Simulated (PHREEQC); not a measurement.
# Buffer (model solution)

Dissolve 38 mmol/kgw NaHCO3, 10 mmol/kgw K2HPO4 and 0.11 mmol/kgw KCl at 25 °C. Closed to the air; pH follows from the charge balance.

The numbers come from PHREEQC with the ion-association model, phreeqc.dat.

Each row changes one thing in this solution. No solid was allowed to form.

```csv
case,pH,ionic strength (mol/kgw),HCO3- (mol/kgw),HPO4-2 (mol/kgw),CO3-2 (mol/kgw),NaHCO3 (mol/kgw)
as made,8.27,0.0668,0.0364,0.00915,0.000590,0.000490
temperature from 25 to 35 °C,8.18,0.0666,0.0363,0.00910,0.000580,0.000459
diluted 100-fold with water,8.44,0.000681,0.000372,9.48e-5,5.20e-6,7.48e-8
0.001 mol/kgw CO2 added,8.00,0.0663,0.0374,0.00883,0.000326,0.000505
0.0037 mol/kgw Na2SO4 added,8.25,0.0768,0.0363,0.00912,0.000581,0.000568
diluted 5-fold with water,8.41,0.0136,0.00738,0.00189,0.000126,2.48e-5
KCl left out,8.27,0.0667,0.0364,0.00915,0.000590,0.000490
```

Species that the database lacks are ignored.
